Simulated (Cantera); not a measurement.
Input (Python, Cantera):

```python
import numpy as np
import cantera as ct

gas = ct.Solution("gri30.yaml")
gas.TPX = 1473, 65000, {'C2H4': 0.0049, 'O2': 0.004, 'N2': 1}
inlet = ct.Reservoir(gas, clone=True)

reactor = ct.IdealGasConstPressureReactor(gas, energy="off", clone=False)
exhaust = ct.Reservoir(gas, clone=True)
tau = [12, 3.2, 0.82, 0.21, 0.056, 0.015, 0.0038, 0.00099][0]
for a, b in ((inlet, reactor), (reactor, exhaust)):
    ct.MassFlowController(a, b, mdot=lambda t: reactor.mass / tau)
net = ct.ReactorNet([reactor])
show = ['C2H4', 'O2', 'CO2', 'H2', 'C2H2']

rows = []
print(f"{'tau/s':>10s}{'T/K':>9s}" + "".join(f"{s:>11s}" for s in show))
for tau in [12, 3.2, 0.82, 0.21, 0.056, 0.015, 0.0038, 0.00099]:
    net.initial_time = 0.0
    net.advance(30 * tau)
    before = gas.X
    net.advance(40 * tau)
    drift = np.max(np.abs(gas.X - before) / (gas.X + 1e-9))
    rows.append([gas.T, *gas[show].X, drift])
    print(f"{tau:10.3e}{gas.T:9.1f}" + "".join(f"{x:11.3e}" for x in gas[show].X))
```

Output:

```
     tau/s      T/K       C2H4         O2        CO2         H2       C2H2
 1.200e+01   1473.0  1.524e-05  2.918e-05  7.938e-04  4.081e-03  2.399e-03
 3.200e+00   1473.0  2.989e-05  5.867e-05  7.637e-04  3.822e-03  2.518e-03
 8.200e-01   1473.0  5.686e-05  1.093e-04  6.896e-04  3.701e-03  2.573e-03
 2.100e-01   1473.0  1.031e-04  1.906e-04  6.009e-04  3.699e-03  2.563e-03
 5.600e-02   1473.0  1.813e-04  3.164e-04  5.154e-04  3.789e-03  2.494e-03
 1.500e-02   1473.0  3.302e-04  5.260e-04  4.297e-04  3.891e-03  2.369e-03
 3.800e-03   1473.0  6.714e-04  9.383e-04  3.311e-04  3.793e-03  2.176e-03
 9.900e-04   1473.0  1.432e-03  1.730e-03  2.088e-04  3.137e-03  1.839e-03
```

Cantera simulation using GRI-Mech 3.0 (53 species, 325 reactions); the numbers are that mechanism's predictions, not measurements. GRI-Mech 3.0 was tuned for natural gas; its chemistry of ethylene as a main component is partial and can be far from experiment.
